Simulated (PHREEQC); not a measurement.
PHREEQC input (ion-association model, phreeqc.dat):

```
SOLUTION_MASTER_SPECIES
  Tma  Tma+  0  Tma  74.145  # tetramethylammonium, taken as a free cation
SOLUTION_SPECIES
  Tma+ = Tma+
    -log_k 0
    -gamma 4.0 0
SOLUTION 1
  temp 8.3
  units mol/kgw
  pH 7 charge
  Cl 0.0249
  Li 0.023
  Tma 0.0019
END
```

Output (species under 1e-08 mol/kgw left out):

```
Initial solution 1.

-----------------------------Solution composition------------------------------

	Elements           Molality       Moles

	Cl                2.490e-02   2.490e-02
	Li                2.300e-02   2.300e-02
	Tma               1.900e-03   1.900e-03

----------------------------Description of solution----------------------------

                                       pH  =   7.293      Charge balance
                                       pe  =   4.000
    Specific Conductance (µS/cm,   8°C)  = 1632
                        Density (g/cm³)  =   1.00060
                               Volume (L)  =   1.00059
                        Activity of water  =   0.999
                 Ionic strength (mol/kgw)  =   2.490e-02
                       Mass of water (kg)  =   1.000e+00
                 Total alkalinity (eq/kg)  =   1.036e-18
                       Temperature (°C)  =   8.30
                  Electrical balance (eq)  =   1.084e-17
 Percent error, 100*(Cat-|An|)/(Cat+|An|)  =   0.00
                               Iterations  =   4
                                  Total H  = 1.110124e+02
                                  Total O  = 5.550622e+01

----------------------------Distribution of species----------------------------

                                               Log       Log       Log    mole V
   Species          Molality    Activity  Molality  Activity     Gamma  cm³/mol

   OH-             5.768e-08   4.950e-08    -7.239    -7.305    -0.066     -5.04
   H+              5.768e-08   5.098e-08    -7.239    -7.293    -0.054      0.00
   H2O             5.551e+01   9.992e-01     1.744    -0.000     0.000     18.02
Cl            2.490e-02
   Cl-             2.490e-02   2.141e-02    -1.604    -1.669    -0.066     17.35
Li            2.300e-02
   Li+             2.300e-02   2.004e-02    -1.638    -1.698    -0.060     -0.76
Tma           1.900e-03
   Tma+            1.900e-03   1.636e-03    -2.721    -2.786    -0.065     (0)

------------------------------Saturation indices-------------------------------

  Phase               SI** log IAP   log K(281 K,   1 atm)

  H2(g)           -22.61    -25.66   -3.05  H2
  H2O(g)           -1.96     -0.00    1.96  H2O
  O2(g)           -44.02    -46.77   -2.75  O2

**For a gas, SI = log10(fugacity). Fugacity = pressure * phi / 1 atm.
  For ideal gases, phi = 1.
```

No solid was allowed to form. Complexes and solids missing from the database can't appear. (CH3)4N+ isn't in the database: it is added as a free cation with an ion size of 4 Å. At this temperature some constants are extrapolated from 25 °C, and those without enthalpy data are left unchanged. Rows of some solids may be left out of the saturation table. The pe isn't typed and stays at its default of 4, so the indices of metals, sulfur and redox gases mean little. The printed conductance leaves out ions that have no diffusion coefficient in the database. Solids whose constants lack an enthalpy keep their 25 °C log K in the table.
